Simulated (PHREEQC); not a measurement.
# Hard or scaling water (model solution)

A solution holds 0.007 mol CaCl2, 3.4e-05 mol Na2CO3 and 0.0013 mol H2SiF6 per kg of water, at 25 °C. Closed to the air; pH follows from the charge balance.

Model: ion-association model, phreeqc.dat, run in PHREEQC.

Q: Give the saturation index SI = log(IAP/K) of Quartz (SiO2), Fluorite (CaF2), SiO2(a) (SiO2), Chalcedony (SiO2), before anything precipitates. Which could form?

A: Quartz +0.61; Fluorite +1.73; SiO2(a) -0.66; Chalcedony +0.18. Supersaturated: Quartz, Fluorite, Chalcedony. (pH 2.68.)

SiF6-2 is the database's only silicon fluoride.

A positive SI says that a solid can form, not how fast.
